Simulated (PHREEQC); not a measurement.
Part of a PHREEQC output (ion-association model, phreeqc.dat) (species under 1e-09 mol/kgw left out):

```
Initial solution 1.

-----------------------------Solution composition------------------------------

	Elements           Molality       Moles

	Ca                8.700e-05   8.700e-05
	Cl                1.602e-01   1.602e-01
	Cu(2)             6.800e-03   6.800e-03
	Na                3.600e-03   3.600e-03
	S(6)              8.600e-03   8.600e-03

----------------------------Description of solution----------------------------

                                       pH  =   0.922      Charge balance
                                       pe  =   4.000
    Specific Conductance (µS/cm,  75°C)  = 121845
                        Density (g/cm³)  =   0.97889
                               Volume (L)  =   1.02890
                        Activity of water  =   0.994
                 Ionic strength (mol/kgw)  =   1.692e-01
                       Mass of water (kg)  =   1.000e+00
                 Total alkalinity (eq/kg)  =  -1.600e-01
                       Temperature (°C)  =  75.00
                  Electrical balance (eq)  =   2.781e-12
 Percent error, 100*(Cat-|An|)/(Cat+|An|)  =   0.00
                               Iterations  =   9
                                  Total H  = 1.111724e+02
                                  Total O  = 5.554062e+01

----------------------------Distribution of species----------------------------

                                               Log       Log       Log    mole V
   Species          Molality    Activity  Molality  Activity     Gamma  cm³/mol

   H+              1.520e-01   1.198e-01    -0.818    -0.922    -0.103      0.00
   H2O             5.551e+01   9.944e-01     1.744    -0.002     0.000     18.48
Ca            8.700e-05
   Ca+2            8.371e-05   2.525e-05    -4.077    -4.598    -0.521    -17.40
   CaHSO4+         2.443e-06   1.786e-06    -5.612    -5.748    -0.136     (0)
   CaSO4           8.461e-07   8.797e-07    -6.073    -6.056     0.017      8.59
Cl            1.602e-01
   Cl-             1.564e-01   1.103e-01    -0.806    -0.957    -0.152     18.12
   CuCl+           3.370e-03   2.389e-03    -2.472    -2.622    -0.149     -6.14
   CuCl2           2.163e-04   2.248e-04    -3.665    -3.648     0.017     64.77
   CuCl3-          2.650e-07   1.879e-07    -6.577    -6.726    -0.149     (0)
Cu(2)         6.800e-03
   CuCl+           3.370e-03   2.389e-03    -2.472    -2.622    -0.149     -6.14
   Cu+2            3.177e-03   9.887e-04    -2.498    -3.005    -0.507    -26.82
   CuCl2           2.163e-04   2.248e-04    -3.665    -3.648     0.017     64.77
   CuSO4           3.708e-05   3.856e-05    -4.431    -4.414     0.017     16.71
   CuCl3-          2.650e-07   1.879e-07    -6.577    -6.726    -0.149     (0)
Na            3.600e-03
   Na+             3.597e-03   2.639e-03    -2.444    -2.579    -0.134      0.47
   NaSO4-          3.348e-06   2.466e-06    -5.475    -5.608    -0.133     13.81
S(6)          8.600e-03
   HSO4-           8.046e-03   5.884e-03    -2.094    -2.230    -0.136     41.89
   SO4-2           5.103e-04   1.421e-04    -3.292    -3.847    -0.555     17.65
   CuSO4           3.708e-05   3.856e-05    -4.431    -4.414     0.017     16.71
   NaSO4-          3.348e-06   2.466e-06    -5.475    -5.608    -0.133     13.81
   CaHSO4+         2.443e-06   1.786e-06    -5.612    -5.748    -0.136     (0)
   CaSO4           8.461e-07   8.797e-07    -6.073    -6.056     0.017      8.59

------------------------------Saturation indices-------------------------------

  Phase               SI** log IAP   log K(348 K,   1 atm)

  Gypsum           -3.73     -8.45   -4.72  CaSO4:2H2O
  H2(g)           -10.05    -13.18   -3.13  H2
  H2O(g)           -0.43     -0.00    0.42  H2O
  Halite           -5.14     -3.54    1.60  NaCl
  O2(g)           -49.11    -52.21   -3.10  O2

**For a gas, SI = log10(fugacity). Fugacity = pressure * phi / 1 atm.
  For ideal gases, phi = 1.
```

**Question.** What share of the Ca does its main species hold, and what mean charge does dissolved Ca carry?

**Answer.** Ca+2 holds 96 % of the Ca; over all its species the charge per Ca is 1.95.

Precipitation was switched off in this run. Species that the database lacks are ignored. Constants without temperature data keep their 25 °C values here. Rows of some solids may be left out of the saturation table. The pe isn't typed and stays at its default of 4, so the indices of metals, sulfur and redox gases mean little. Solids whose constants lack an enthalpy keep their 25 °C log K in the table.
